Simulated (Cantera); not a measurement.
## Equilibrium for thermal oxidation and active oxidation of silicon: Si + N2O + H2 + CO2

Input: 1 mol Si, 0.015 mol N2O, 510 mol H2, a varied amount of CO2, at 0.375 Torr.

Cantera equilibrium calculation (NASA polynomials, part measured and part estimated; ideal gas, pure solids and liquids). Candidate condensed phases: C, C6H6, C7H8, C8H18, H2O, Si, SiC, SiO2, Si2N2O, Si3N4; 151 gas species. Mutual solubility and eutectic melting of coexisting phases are not modelled. The tables hold silica as quartz up to 1696 K and as liquid above; real silica turns to tridymite and cristobalite and melts near 1996 K. Kinetics and transport are ignored.

### Question
Map the stable condensed phases over T = 1398, 1448, 1498, 1548, 1598, 1648, 1698, 1748, 1798, 1848, 1898, 1948, 1998, 2048 K and n(CO2) in mol = 0.32, 0.44, 0.61, 0.84, 1.2, 1.6, 2.3, 3.1, 4.3.

### Answer
```
T in K \ n(CO2) in mol
         0.32 0.44 0.61 0.84  1.2  1.6  2.3  3.1  4.3
   2048     A    A    A    A    A    A    A    A    A
   1998     A    A    A    A    A    A    A    A    A
   1948     A    A    A    A    A    A    A    A    A
   1898     A    A    A    A    A    A    A    A    A
   1848     A    A    A    A    A    A    A    A    A
   1798     A    A    A    A    A    A    A    A    A
   1748     B    B    A    A    A    A    A    A    A
   1698     B    B    B    A    A    A    A    A    A
   1648     B    B    B    B    A    A    A    A    A
   1598     B    B    B    B    A    A    A    A    A
   1548     C    B    B    B    A    A    A    A    A
   1498     C    B    B    B    A    A    D    D    D
   1448     C    B    B    B    D    D    D    D    D
   1398     C    B    B    B    D    D    D    D    D
```
A: gas only; B: SiC; C: Si + SiC; D: SiO2.
